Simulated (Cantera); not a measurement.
What does this Cantera script print?

```python
import numpy as np
import cantera as ct

gas_names = """
    Br Br2 H HBr H2 Si SiBr SiBr2 SiBr3 SiBr4 SiH SiHBr3 SiH2 SiH2Br2 SiH3 SiH3Br SiH4 Si2 Si3
""".split()
cond_names = """
    Br2(cr) Br2(L) Si(cr) Si(L)
""".split()


# ... load() reads the species with a 1 bar reference pressure and builds the phases ...
atoms = {
    'Si': {'Si': 1},
    'HBr': {'H': 1, 'Br': 1},
}
top_T = {}  # K; cautious upper limits of use, not melting points


# ... equilibrate(T, P, feed) seeds the gas with the atoms and calls Mixture.equilibrate('TP', solver="vcs", rtol=1e-11, max_steps=5000) ...
results = []
feed = {'Si': 1, 'HBr': 9.5}  # mol
T = 1625  # K
for P in [1, 10, 100, 1000, 10000, 100000]:
    mix = equilibrate(T, P, feed)
    results.append((T, P, feed, dict(zip(mix.species_names, mix.species_moles))))

top = {s: max(r[3][s] / sum(r[3][g] for g in gas_names) for r in results) for s in gas_names}
cols = sorted((s for s in top if top[s] > 1e-06), key=lambda s: -top[s])[:9]
seen = [c for c in cond_names if any(r[3].get(c, 0) > 1e-12 for r in results)]
print("log10 of partial pressures in bar; condensed amounts in mol")
print(f"{'P/Pa':>10s}" + "".join(f"{s[:9]:>10s}" for s in cols + seen))
for T, P, feed, n in results:
    ng = sum(n[g] for g in gas_names)
    print(f"{P:10.4g}" + "".join(f"{np.log10(max(n[s] / ng * P / 1e5, 1e-99)):10.3f}" for s in cols)
          + "".join(f"{n.get(c, 0):10.4g}" for c in seen))
```

Output:

```
log10 of partial pressures in bar; condensed amounts in mol
      P/Pa       HBr        Br        H2     SiBr2     SiBr4     SiBr3         H        Si      SiBr
         1    -5.777    -5.348    -5.535    -6.146   -12.150    -9.701    -6.919    -7.352    -7.360
        10    -4.463    -4.497    -4.610    -5.059    -9.361    -7.763    -6.457    -7.968    -7.125
       100    -3.270    -3.744    -3.730    -4.025    -6.821    -5.976    -6.017    -8.439    -6.844
      1000    -2.173    -3.096    -2.833    -3.028    -4.528    -4.330    -5.568    -8.738    -6.494
     1e+04    -1.146    -2.574    -1.821    -2.153    -2.609    -2.934    -5.062    -8.906    -6.141
     1e+05    -0.164    -2.146    -0.713    -1.551    -1.151    -1.904    -4.508    -9.160    -5.967
```

These are equilibrium values from Cantera (NASA tables, ideal gas, pure condensed phases), not measurements of a reactor. The tables' values for SiBr3, SiBr are old estimates; treat these amounts as uncertain.
